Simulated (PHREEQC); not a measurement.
PHREEQC input (ion-association model, phreeqc.dat):

```
SOLUTION 1
  temp 50
  units mmol/kgw
  pH 7 charge
  N(-3) 4.1
  Si 0.22
  Na 62.44
  C(4) 31
END
```

Output (species under 1e-08 mol/kgw left out):

```
Initial solution 1.

-----------------------------Solution composition------------------------------

	Elements           Molality       Moles

	C(4)              3.100e-02   3.100e-02
	N(-3)             4.100e-03   4.100e-03
	Na                6.244e-02   6.244e-02
	Si                2.200e-04   2.200e-04

----------------------------Description of solution----------------------------

                                       pH  =  10.611      Charge balance
                                       pe  =   4.000
    Specific Conductance (µS/cm,  50°C)  = 6873
                        Density (g/cm³)  =   0.99132
                               Volume (L)  =   1.01222
                        Activity of water  =   0.999
                 Ionic strength (mol/kgw)  =   5.969e-02
                       Mass of water (kg)  =   1.000e+00
                 Total alkalinity (eq/kg)  =   6.654e-02
                       Total CO2 (mol/kg)  =   3.100e-02
                       Temperature (°C)  =  50.00
                  Electrical balance (eq)  =  -5.035e-11
 Percent error, 100*(Cat-|An|)/(Cat+|An|)  =  -0.00
                               Iterations  =   8
                                  Total H  = 1.110308e+02
                                  Total O  = 5.560292e+01

----------------------------Distribution of species----------------------------

                                               Log       Log       Log    mole V
   Species          Molality    Activity  Molality  Activity     Gamma  cm³/mol

   OH-             2.821e-03   2.232e-03    -2.550    -2.651    -0.102     -3.48
   H2O             5.551e+01   9.986e-01     1.744    -0.001     0.000     18.23
C(4)          3.100e-02
   NaCO3-          1.561e-02   1.253e-02    -1.807    -1.902    -0.095      0.57
   CO3-2           1.285e-02   5.568e-03    -1.891    -2.254    -0.363     -4.33
   HCO3-           2.510e-03   2.037e-03    -2.600    -2.691    -0.091     26.06
   NaHCO3          3.744e-05   3.796e-05    -4.427    -4.421     0.006      1.80
   CO2             9.513e-08   9.645e-08    -7.022    -7.016     0.006     35.66
N(-3)         4.100e-03
   NH3             4.055e-03   4.111e-03    -2.392    -2.386     0.006     24.87
   NH4+            4.472e-05   3.483e-05    -4.350    -4.458    -0.109     18.48
Na            6.244e-02
   Na+             4.680e-02   3.776e-02    -1.330    -1.423    -0.093     -0.24
   NaCO3-          1.561e-02   1.253e-02    -1.807    -1.902    -0.095      0.57
   NaHCO3          3.744e-05   3.796e-05    -4.427    -4.421     0.006      1.80
Si            2.200e-04
   H3SiO4-         2.032e-04   1.619e-04    -3.692    -3.791    -0.099     28.35
   H4SiO4          1.260e-05   1.277e-05    -4.900    -4.894     0.006     50.51
   H2SiO4-2        4.226e-06   1.832e-06    -5.374    -5.737    -0.363     (0)

------------------------------Saturation indices-------------------------------

  Phase               SI** log IAP   log K(323 K,   1 atm)

  Chalcedony       -1.61     -4.89   -3.28  SiO2
  CO2(g)           -5.30     -7.02   -1.71  CO2
  H2(g)           -29.34    -32.47   -3.14  H2
  H2O(g)           -0.92     -0.00    0.92  H2O
  NH3(g)           -3.71     -2.39    1.32  NH3
  O2(g)           -16.96    -19.99   -3.03  O2
  Quartz           -1.25     -4.89   -3.64  SiO2
  SiO2(a)          -2.37     -4.89   -2.52  SiO2

**For a gas, SI = log10(fugacity). Fugacity = pressure * phi / 1 atm.
  For ideal gases, phi = 1.
```

This is a speciation only: nothing precipitates in the calculation. At this temperature some constants are extrapolated from 25 °C, and those without enthalpy data are left unchanged. Rows of some solids may be left out of the saturation table. The pe isn't typed and stays at its default of 4, so the indices of metals, sulfur and redox gases mean little. Solids whose constants lack an enthalpy keep their 25 °C log K in the table.
